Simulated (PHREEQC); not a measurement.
Part of a PHREEQC output (ion-association model, phreeqc.dat) (species under 1e-09 mol/kgw left out):

```
Initial solution 1.

-----------------------------Solution composition------------------------------

	Elements           Molality       Moles

	Cu(2)             1.700e-03   1.700e-03
	S(6)              1.814e-03   1.814e-03

----------------------------Description of solution----------------------------

                                       pH  =   3.720      Charge balance
                                       pe  =   4.000
    Specific Conductance (µS/cm,  25°C)  = 434
                        Density (g/cm³)  =   0.99734
                               Volume (L)  =   1.00295
                        Activity of water  =   1.000
                 Ionic strength (mol/kgw)  =   6.130e-03
                       Mass of water (kg)  =   1.000e+00
                 Total alkalinity (eq/kg)  =  -2.280e-04
                       Temperature (°C)  =  25.00
                  Electrical balance (eq)  =   1.246e-12
 Percent error, 100*(Cat-|An|)/(Cat+|An|)  =   0.00
                               Iterations  =  10
                                  Total H  = 1.110127e+02
                                  Total O  = 5.551347e+01

----------------------------Distribution of species----------------------------

                                               Log       Log       Log    mole V
   Species          Molality    Activity  Molality  Activity     Gamma  cm³/mol

   H+              2.055e-04   1.907e-04    -3.687    -3.720    -0.032      0.00
   H2O             5.551e+01   9.999e-01     1.744    -0.000     0.000     18.07
Cu(2)         1.700e-03
   Cu+2            1.458e-03   1.060e-03    -2.836    -2.975    -0.138    -26.46
   CuSO4           2.417e-04   2.421e-04    -3.617    -3.616     0.001     13.09
   CuOH+           6.042e-08   5.559e-08    -7.219    -7.255    -0.036     (0)
   Cu2(OH)2+2      1.885e-09   1.352e-09    -8.725    -8.869    -0.144     (0)
S(6)          1.814e-03
   SO4-2           1.550e-03   1.118e-03    -2.810    -2.952    -0.142     14.69
   CuSO4           2.417e-04   2.421e-04    -3.617    -3.616     0.001     13.09
   HSO4-           2.253e-05   2.074e-05    -4.647    -4.683    -0.036     40.32

------------------------------Saturation indices-------------------------------

  Phase               SI** log IAP   log K(298 K,   1 atm)

  H2(g)           -15.49    -18.59   -3.10  H2
  H2O(g)           -1.50     -0.00    1.50  H2O
  O2(g)           -52.31    -55.20   -2.89  O2

**For a gas, SI = log10(fugacity). Fugacity = pressure * phi / 1 atm.
  For ideal gases, phi = 1.
```

### Question
What share of the Cu does its main species hold, and what mean charge does dissolved Cu carry?

### Answer
Cu+2 holds 86 % of the Cu; over all its species the charge per Cu is 1.72.

This is a speciation only: nothing precipitates in the calculation. Rows of some solids may be left out of the saturation table. The pe isn't typed and stays at its default of 4, so the indices of metals, sulfur and redox gases mean little.
